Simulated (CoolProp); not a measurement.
A single-stage vapour-compression cycle with the fluid: evaporating at 287.15 K (dew point), condensing at 337.15 K (bubble point), superheat 0 K, subcooling 0 K, compressor efficiency 0.6, no pressure losses. The same conditions are run with several fluids, on thermodynamics alone (safety and materials aside).

Model: reference Helmholtz-energy equation of state of each fluid (R1234yf: Lemmon 2022; R404A: Lemmon 2003; neopentane: Lemmon 2006; R245ca: Zhou 2016; R407C: Lemmon 2003; R1224YDZ: Akasaka 2023), in CoolProp. Blends and air are pseudo-pure fits.

**Question.** Rank R1234yf, R404A, neopentane, R245ca, R407C, R1224YDZ by cooling COP, highest first.

**Answer.** R245ca (2.70), R1224YDZ (2.65), neopentane (2.54), R1234yf (2.16), R407C (2.01), R404A (1.73)

| fluid | pressure ratio | discharge temperature (K) | refrigerating effect (kJ/kg) | volumetric capacity (kJ/m³) |
|---|---|---|---|---|
| R1234yf | 3.62 | 345.7 | 80.2 | 2200 |
| R404A | 3.43 | 354.3 | 66.2 | 3110 |
| neopentane | 4.28 | 337.3 | 192 | 726 |
| R245ca | 5.74 | 348.1 | 140 | 520 |
| R407C | 4.12 | 372.0 | 113 | 3520 |
| R1224YDZ | 4.99 | 347.0 | 111 | 709 |
